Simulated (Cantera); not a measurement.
Cantera run, input and output.

```python
import numpy as np
import cantera as ct

gas = ct.Solution("gri30.yaml")
gas.TPX = 550, 77000, {'C2H4': 1, 'O2': 2.14, 'N2': 9.64}
flame = ct.FreeFlame(gas, width=0.048)
flame.set_refine_criteria(ratio=3, slope=0.08, curve=0.16)
flame.transport_model = "mixture-averaged"
flame.solve(loglevel=0, auto=True)
z, T = flame.grid, flame.T
thick = (T[-1] - T[0]) / np.gradient(T, z).max()
show = ['C2H4', 'O2', 'H', 'HCN', 'C2H6', 'C2H']
print(f"laminar burning velocity  {flame.velocity[0] * 100:.3f} cm/s")
print(f"burnt temperature         {T[-1]:.1f} K")
print(f"thermal thickness         {thick * 1e3:.4f} mm")
print(f"grid points               {len(z)}")
z0 = z[flame.heat_release_rate.argmax()]
print(f"{'z/mm':>9s}{'T/K':>9s}{'u/(m/s)':>9s}" + "".join(f"{s:>11s}" for s in show))
rows = []
for k in (-3, -2, -1.5, -1, -0.5, -0.25, 0, 0.25, 0.5, 1, 2, 4, 8):
    zz = z0 + k * thick
    rows.append([k * thick, np.interp(zz, z, T), np.interp(zz, z, flame.velocity),
                 *(np.interp(zz, z, flame.X[gas.species_index(s)]) for s in show)])
    print(f"{rows[-1][0] * 1e3:9.3f}{rows[-1][1]:9.1f}{rows[-1][2]:9.3f}" + "".join(f"{x:11.3e}" for x in rows[-1][3:]))
```

It prints:

```
laminar burning velocity  180.390 cm/s
burnt temperature         2234.8 K
thermal thickness         0.3344 mm
grid points               152
     z/mm      T/K  u/(m/s)       C2H4         O2          H        HCN       C2H6        C2H
   -1.003    550.0    1.805  7.821e-02  1.674e-01  8.008e-14  5.651e-12  1.211e-09  6.375e-25
   -0.669    550.4    1.809  7.809e-02  1.671e-01  2.870e-11  2.161e-10  5.450e-08  5.514e-21
   -0.502    552.1    1.818  7.791e-02  1.666e-01  4.758e-10  1.267e-09  3.452e-07  3.402e-19
   -0.334    570.6    1.889  7.709e-02  1.644e-01  4.797e-08  1.993e-08  6.431e-06  3.480e-16
   -0.167    823.0    2.780  6.634e-02  1.429e-01  6.583e-05  6.052e-07  2.241e-04  1.121e-10
   -0.084   1208.1    4.168  4.434e-02  1.068e-01  8.745e-04  2.613e-06  3.674e-04  7.970e-08
    0.000   1592.4    5.615  1.785e-02  6.555e-02  3.100e-03  8.179e-06  1.198e-04  3.002e-06
    0.084   1854.5    6.624  3.612e-03  3.510e-02  6.294e-03  1.820e-05  1.071e-05  1.270e-05
    0.167   1991.0    7.135  3.729e-04  1.760e-02  9.458e-03  2.505e-05  4.414e-07  1.144e-05
    0.334   2063.0    7.374  1.123e-06  5.287e-03  1.324e-02  1.777e-05  4.938e-10  9.162e-07
    0.669   2086.3    7.424  4.781e-11  2.093e-03  1.431e-02  4.724e-06  3.548e-15  2.715e-09
    1.338   2107.1    7.479  5.326e-15  1.542e-03  1.321e-02  4.979e-07  1.553e-20  5.548e-13
    2.675   2133.9    7.560  1.940e-19  1.156e-03  1.110e-02  1.924e-08  5.171e-25  2.068e-17
```

Detailed kinetics in Cantera: GRI-Mech 3.0 (53 species, 325 reactions). GRI-Mech 3.0 was tuned for natural gas; its chemistry of ethylene as a main component is partial and can be far from experiment. Burning velocities carry a grid error of a few per cent, more on coarse grids.
